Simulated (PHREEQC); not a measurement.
Part of a PHREEQC output (ion-association model, wateq4f.dat) (species under 1e-09 mol/kgw left out):

```
Initial solution 1.

-----------------------------Solution composition------------------------------

	Elements           Molality       Moles

	F                 3.786e-03   3.786e-03
	P                 8.500e-03   8.500e-03
	S(6)              3.500e-04   3.500e-04
	Si                8.100e-05   8.100e-05

----------------------------Description of solution----------------------------

                                       pH  =   2.256      Charge balance
                                       pe  =   4.000
                        Activity of water  =   1.000
                 Ionic strength (mol/kgw)  =   6.285e-03
                       Mass of water (kg)  =   1.000e+00
                 Total alkalinity (eq/kg)  =  -1.299e-02
                       Temperature (°C)  =  25.00
                  Electrical balance (eq)  =  -1.413e-15
 Percent error, 100*(Cat-|An|)/(Cat+|An|)  =  -0.00
                               Iterations  =  14
                                  Total H  = 1.110422e+02
                                  Total O  = 5.554168e+01

----------------------------Distribution of species----------------------------

                                               Log       Log       Log    mole V
   Species          Molality    Activity  Molality  Activity     Gamma  cm³/mol

   H+              5.974e-03   5.540e-03    -2.224    -2.256    -0.033      0.00
   H2O             5.551e+01   9.997e-01     1.744    -0.000     0.000     18.07
F             3.786e-03
   HF              2.954e-03   2.958e-03    -2.530    -2.529     0.001     (0)
   F-              3.878e-04   3.561e-04    -3.411    -3.448    -0.037     (0)
   SiF6-2          6.496e-05   4.673e-05    -4.187    -4.330    -0.143     (0)
   H2F2            2.277e-05   2.281e-05    -4.643    -4.642     0.001     (0)
   HF2-            4.402e-06   4.042e-06    -5.356    -5.393    -0.037     (0)
P             8.500e-03
   H2PO4-          4.855e-03   4.475e-03    -2.314    -2.349    -0.035     (0)
   H3PO4           3.645e-03   3.650e-03    -2.438    -2.438     0.001     (0)
   HPO4-2          6.972e-08   5.015e-08    -7.157    -7.300    -0.143     (0)
S(6)          3.500e-04
   SO4-2           2.463e-04   1.771e-04    -3.608    -3.752    -0.143     (0)
   HSO4-           1.037e-04   9.538e-05    -3.984    -4.021    -0.036     (0)
Si            8.100e-05
   SiF6-2          6.496e-05   4.673e-05    -4.187    -4.330    -0.143     (0)
   H4SiO4          1.604e-05   1.606e-05    -4.795    -4.794     0.001     (0)

------------------------------Saturation indices-------------------------------

  Phase               SI** log IAP   log K(298 K,   1 atm)

  Chalcedony       -1.24     -4.79   -3.55  SiO2
  Cristobalite     -1.21     -4.79   -3.59  SiO2
  H2(g)           -12.51    -15.66   -3.15  H2
  H2O(g)           -1.51     -0.00    1.51  H2O
  O2(g)           -58.16    -61.05   -2.89  O2
  Quartz           -0.81     -4.79   -3.98  SiO2
  Silicagel        -1.78     -4.79   -3.02  SiO2
  SiO2(a)          -2.08     -4.79   -2.71  SiO2

**For a gas, SI = log10(fugacity). Fugacity = pressure * phi / 1 atm.
  For ideal gases, phi = 1.
```

What share of the Si does its main species hold, and what mean charge does dissolved Si carry?

SiF6-2 holds 80 % of the Si; over all its species the charge per Si is -1.60.

No solid was allowed to form. H3PO4, which wateq4f.dat lacks, is added to it with the constant of phreeqc.dat. SiF6-2 is the database's only silicon fluoride. Rows of some solids may be left out of the saturation table. The pe isn't typed and stays at its default of 4, so the indices of metals, sulfur and redox gases mean little.
